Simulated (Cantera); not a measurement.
Cantera run:

```python
import numpy as np
import cantera as ct

gas_names = """
    NO N VO2 H2O2 H2
""".split()
cond_names = """
    VO(s) VO(L) V2O5(s) V2O5(L)
""".split()


# ... load() reads the species with a 1 bar reference pressure and builds the phases ...
species = {s.name: s for s in load("nasa_gas.yaml", gas_names) + load("nasa_condensed.yaml", cond_names)}
# Each term lists the table entries of one substance; the one whose range holds T is used.
reactions = {
    '3 NO(g) + 2 VO = 3 N(g) + V2O5':
        [(-3, ['NO']), (-2, ['VO(s)', 'VO(L)']), (3, ['N']), (1, ['V2O5(s)', 'V2O5(L)'])],
    '4 VO2(g) + H2O2(g) = 2 V2O5 + H2(g)':
        [(-4, ['VO2']), (-1, ['H2O2']), (2, ['V2O5(s)', 'V2O5(L)']), (1, ['H2'])],
}


def pick(names, T):
    return next(species[n] for n in names if species[n].thermo.min_temp <= T <= species[n].thermo.max_temp)


results = []
for label, terms in reactions.items():
    print(label)
    print("     T/K   dH/kJ  dS/(J/K)   dG/kJ   log10 K")
    for T in [300, 698, 723, 748, 773, 798, 823, 848, 873, 898, 923, 948]:
        used = [(nu, pick(names, T)) for nu, names in terms]
        dH = sum(nu * s.thermo.h(T) for nu, s in used) / 1e6
        dS = sum(nu * s.thermo.s(T) for nu, s in used) / 1e3
        dG = dH - T * dS / 1e3
        logK = -dG * 1e6 / (ct.gas_constant * T * np.log(10))
        results.append((label, T, dH, dS, dG, logK, [s.name for _, s in used]))
        print(f"{T:8g} {dH:8.1f} {dS:8.1f} {dG:8.1f} {logK:8.2f}")
```

It prints:

```
3 NO(g) + 2 VO = 3 N(g) + V2O5
     T/K   dH/kJ  dS/(J/K)   dG/kJ   log10 K
     300    457.2   -119.8    493.1   -85.86
     698    467.7    -98.5    536.4   -40.14
     723    468.4    -97.5    538.9   -38.93
     748    469.1    -96.5    541.3   -37.80
     773    469.8    -95.6    543.7   -36.74
     798    470.5    -94.7    546.1   -35.74
     823    471.2    -93.9    548.5   -34.81
     848    471.8    -93.1    550.8   -33.93
     873    472.5    -92.4    553.1   -33.09
     898    473.1    -91.7    555.4   -32.31
     923    473.7    -91.0    557.7   -31.56
     948    538.9    -21.9    559.6   -30.83
4 VO2(g) + H2O2(g) = 2 V2O5 + H2(g)
     T/K   dH/kJ  dS/(J/K)   dG/kJ   log10 K
     300  -2034.2   -903.3  -1763.2   307.00
     698  -1995.4   -822.6  -1421.2   106.35
     723  -1992.7   -818.9  -1400.7   101.19
     748  -1990.1   -815.3  -1380.2    96.38
     773  -1987.4   -811.8  -1359.9    91.89
     798  -1984.8   -808.4  -1339.6    87.69
     823  -1982.1   -805.1  -1319.5    83.74
     848  -1979.4   -801.9  -1299.4    80.04
     873  -1976.6   -798.7  -1279.4    76.55
     898  -1973.9   -795.6  -1259.4    73.26
     923  -1971.2   -792.6  -1239.6    70.15
     948  -1839.2   -652.7  -1220.5    67.25
```

Standard-state values (1 bar) from the NASA 1993 polynomials, evaluated with Cantera. VO: taken at fixed stoichiometry. Condensed species are held in their standard states even where they would react or evaporate.
